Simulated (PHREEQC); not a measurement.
A made-up water analysis in mmol/kgw, 25 °C, pH 6.99, pe -1.7:

| constituent | mmol/kgw |
|---|---|
| Na | 6.89 |
| K | 2.32 |
| Ca | 4.75 |
| Mg | 0.628 |
| Cl | 9.13 |
| S(6) | 2.66 |
| Alkalinity (meq/kgw) | 5.61 |
| Fe(2) | 0.0291 |
| Br | 0.00659 |
| Ba | 0.02 |

Valence states are taken as typed.

Equilibrium calculation in PHREEQC: ion-association model, phreeqc.dat.

This is a speciation only: nothing precipitates in the calculation.

Q: Estimate the ionic strength, specific conductance.

A: ionic strength 0.0255 mol/kgw; specific conductance 2020 µS/cm.

Q: In which forms is Mg present?

A: Mg+2 84 %, MgSO4 13 %, MgHCO3+ 3.0 % of the Mg.

The solution is supersaturated, for example in Barite, Siderite, so a real one may precipitate; this is no full list. Species that the database lacks are ignored.
